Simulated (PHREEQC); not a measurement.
Part of a PHREEQC output (ion-association model, phreeqc.dat) (species under 1e-09 mol/kgw left out):

```
Initial solution 1.

-----------------------------Solution composition------------------------------

	Elements           Molality       Moles

	C(4)              1.200e-01   1.200e-01
	K                 2.500e-01   2.500e-01
	P                 1.000e-02   1.000e-02

----------------------------Description of solution----------------------------

                                       pH  =  10.805      Charge balance
                                       pe  =   4.000
    Specific Conductance (µS/cm,  25°C)  = 23095
                        Density (g/cm³)  =   1.01249
                               Volume (L)  =   1.00541
                        Activity of water  =   0.994
                 Ionic strength (mol/kgw)  =   3.692e-01
                       Mass of water (kg)  =   1.000e+00
                 Total alkalinity (eq/kg)  =   2.400e-01
                       Total CO2 (mol/kg)  =   1.200e-01
                       Temperature (°C)  =  25.00
                  Electrical balance (eq)  =  -3.910e-10
 Percent error, 100*(Cat-|An|)/(Cat+|An|)  =  -0.00
                               Iterations  =   9
                                  Total H  = 1.110344e+02
                                  Total O  = 5.590719e+01

----------------------------Distribution of species----------------------------

                                               Log       Log       Log    mole V
   Species          Molality    Activity  Molality  Activity     Gamma  cm³/mol

   OH-             9.768e-04   6.418e-04    -3.010    -3.193    -0.182     -3.16
   H2O             5.551e+01   9.935e-01     1.744    -0.003     0.000     18.07
C(4)          1.200e-01
   CO3-2           1.072e-01   2.714e-02    -0.970    -1.566    -0.597     -2.92
   HCO3-           1.279e-02   9.069e-03    -1.893    -2.042    -0.149     26.08
   CO2             2.954e-07   3.216e-07    -6.530    -6.493     0.037     34.43
K             2.500e-01
   K+              2.492e-01   1.658e-01    -0.603    -0.780    -0.177      9.47
   KHPO4-          8.064e-04   5.720e-04    -3.093    -3.243    -0.149     39.07
P             1.000e-02
   HPO4-2          7.383e-03   1.769e-03    -2.132    -2.752    -0.620      8.89
   PO4-3           1.810e-03   5.090e-05    -2.742    -4.293    -1.551    -18.71
   KHPO4-          8.064e-04   5.720e-04    -3.093    -3.243    -0.149     39.07
   H2PO4-          6.295e-07   4.465e-07    -6.201    -6.350    -0.149     34.17

------------------------------Saturation indices-------------------------------

  Phase               SI** log IAP   log K(298 K,   1 atm)

  CO2(g)           -5.02     -6.49   -1.47  CO2
  H2(g)           -29.66    -32.76   -3.10  H2
  H2O(g)           -1.51     -0.00    1.50  H2O
  O2(g)           -23.97    -26.87   -2.89  O2

**For a gas, SI = log10(fugacity). Fugacity = pressure * phi / 1 atm.
  For ideal gases, phi = 1.
```

What share of the P does its main species hold, and what mean charge does dissolved P carry?

HPO4-2 holds 74 % of the P; over all its species the charge per P is -2.10.

This is a speciation only: nothing precipitates in the calculation. Complexes and solids missing from the database can't appear. Rows of some solids may be left out of the saturation table. The pe isn't typed and stays at its default of 4, so the indices of metals, sulfur and redox gases mean little.
